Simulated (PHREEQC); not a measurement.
Solution (5 °C): 0.029 mol/kgw HF, 0.00063 mol/kgw (CH3)4NF, 0.044 mol/kgw (NH4)2SiF6 and 0.0037 mol/kgw HCl. Closed to the air; pH follows from the charge balance.

Model: ion-association model, wateq4f.dat, run in PHREEQC.

**Question.** Give the saturation index SI = log(IAP/K) of Quartz (SiO2), Chalcedony (SiO2), before anything precipitates. Which could form?

**Answer.** Quartz -4.75; Chalcedony -5.24. All of them are undersaturated. (pH 2.21.)

(CH3)4N+ isn't in the database: it is added as a free cation with an ion size of 4 Å. Away from 25 °C the constants follow the database's enthalpies or fits; those with neither stay at their 25 °C values. SiF6-2 is the database's only silicon fluoride.
